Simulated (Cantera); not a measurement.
A closed system holds: 1 mol Si, 1.6 mol CO2, a varied amount of H2, at 0.0120 bar.

Equilibrium computed with Cantera from the NASA thermochemical tables; the gas is ideal and each condensed phase is pure. Candidate condensed phases: C, C6H6, C7H8, C8H18, H2O, Si, SiC, SiO2; 123 gas species. Mutual solubility and eutectic melting of coexisting phases are not modelled. The tables hold silica as quartz up to 1696 K and as liquid above; real silica turns to tridymite and cristobalite and melts near 1996 K. Kinetics and transport are ignored.

Stable condensed phases, one row left out:

```
T in °C \ n(H2) in mol
          64  76  91 110 130 160 190 220 270 320 380
   1652    A   A   A   A   A   A   A   A   A   A   A
   1602    A   A   A   A   A   A   A   A   A   A   A
   1502    B   A   A   A   A   A   A   A   A   A   A
   1452    B   B   B   B   A   A   A   A   A   A   A
   1402    B   B   B   B   B   B   B   A   A   A   A
   1352    B   B   B   B   B   B   B   B   B   B   B
   1302    B   B   B   B   B   B   B   B   B   B   B
   1252    B   B   B   B   B   B   B   B   B   B   B
   1202    B   B   B   B   B   B   B   B   B   B   B
   1152    C   C   C   C   C   B   B   B   B   B   B
   1102    C   C   C   C   C   C   C   C   C   C   C
   1052    C   C   C   C   C   C   C   C   C   C   C
```

A: gas only; B: SiO2; C: SiC + SiO2.

Problem. Give the row for 1552 °C.

Solution. 64: gas only; 76: gas only; 91: gas only; 110: gas only; 130: gas only; 160: gas only; 190: gas only; 220: gas only; 270: gas only; 320: gas only; 380: gas only.
